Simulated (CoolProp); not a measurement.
The fluid at 470.06 K and 4.31 MPa is throttled through a valve to 2.2 MPa with no heat exchange. The same conditions are run with several fluids, on thermodynamics alone (safety and materials aside).

Computed with CoolProp (reference Helmholtz-energy equation of state of each fluid (isopentane: Lemmon 2006; n-perfluoropentane: Gao 2022; dry air: Lemmon 2000; nitrogen: Span 2000; R1224YDZ: Akasaka 2023)). Blends and air are pseudo-pure fits.

```
fluid               temperature change (K)                       final phase  final density (kg/m³)
------------------  ----------------------  --------------------------------  ---------------------
isopentane                           -37.0  two-phase, vapour fraction 0.773                   90.6
n-perfluoropentane                   -19.6                     supercritical                    264
dry air                               -1.2                               gas                   16.2
nitrogen                              -1.0                               gas                   15.7
R1224YDZ                             -22.6                               gas                    114
```
